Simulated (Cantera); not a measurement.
Input (Python, Cantera):

```python
import numpy as np
import cantera as ct

gas = ct.Solution("gri30.yaml")
gas.TPX = 350, 100000, {'CH4': 1, 'H2': 0.45, 'O2': 2.62, 'N2': 9.84}
flame = ct.FreeFlame(gas, width=0.04)
flame.set_refine_criteria(ratio=3, slope=0.08, curve=0.16)
flame.transport_model = "mixture-averaged"
flame.solve(loglevel=0, auto=True)
z, T = flame.grid, flame.T
thick = (T[-1] - T[0]) / np.gradient(T, z).max()
show = ['CH4', 'H2', 'O2', 'HO2', 'CH2O', 'H2O2']
print(f"laminar burning velocity  {flame.velocity[0] * 100:.3f} cm/s")
print(f"burnt temperature         {T[-1]:.1f} K")
print(f"thermal thickness         {thick * 1e3:.4f} mm")
print(f"grid points               {len(z)}")
z0 = z[flame.heat_release_rate.argmax()]
print(f"{'z/mm':>9s}{'T/K':>9s}{'u/(m/s)':>9s}" + "".join(f"{s:>11s}" for s in show))
rows = []
for k in (-3, -2, -1.5, -1, -0.5, -0.25, 0, 0.25, 0.5, 1, 2, 4, 8):
    zz = z0 + k * thick
    rows.append([k * thick, np.interp(zz, z, T), np.interp(zz, z, flame.velocity),
                 *(np.interp(zz, z, flame.X[gas.species_index(s)]) for s in show)])
    print(f"{rows[-1][0] * 1e3:9.3f}{rows[-1][1]:9.1f}{rows[-1][2]:9.3f}" + "".join(f"{x:11.3e}" for x in rows[-1][3:]))
```

Output:

```
laminar burning velocity  51.338 cm/s
burnt temperature         2120.9 K
thermal thickness         0.4087 mm
grid points               142
     z/mm      T/K  u/(m/s)        CH4         H2         O2        HO2       CH2O       H2O2
   -1.226    350.1    0.513  7.191e-02  3.205e-02  1.884e-01  1.349e-08  7.489e-09  6.256e-09
   -0.817    351.1    0.514  7.193e-02  3.125e-02  1.885e-01  2.630e-07  2.249e-07  1.226e-07
   -0.613    356.5    0.522  7.177e-02  3.005e-02  1.885e-01  1.909e-06  2.283e-06  8.720e-07
   -0.409    404.6    0.592  6.970e-02  2.731e-02  1.863e-01  2.209e-05  3.781e-05  8.178e-06
   -0.204    788.1    1.158  5.135e-02  2.248e-02  1.589e-01  1.773e-04  4.851e-04  2.917e-05
   -0.102   1199.0    1.772  2.923e-02  1.988e-02  1.218e-01  1.720e-04  7.549e-04  1.745e-05
    0.000   1582.3    2.348  7.147e-03  1.583e-02  7.766e-02  1.192e-04  5.214e-04  1.506e-06
    0.102   1742.5    2.583  5.089e-04  1.039e-02  5.248e-02  2.657e-05  7.401e-05  6.031e-07
    0.204   1800.6    2.658  1.841e-05  7.988e-03  4.402e-02  1.362e-05  3.262e-06  5.165e-07
    0.409   1871.3    2.747  5.396e-08  6.908e-03  3.900e-02  9.814e-06  1.106e-08  3.912e-07
    0.817   1952.1    2.852  9.981e-13  5.467e-03  3.564e-02  6.517e-06  2.007e-11  2.661e-07
    1.635   2025.8    2.947  4.582e-18  3.551e-03  3.309e-02  3.847e-06  8.433e-12  1.751e-07
    3.270   2079.0    3.014  5.419e-19  1.971e-03  3.125e-02  2.247e-06  2.821e-12  1.183e-07
```

Detailed kinetics in Cantera: GRI-Mech 3.0 (53 species, 325 reactions). Burning velocities carry a grid error of a few per cent, more on coarse grids.
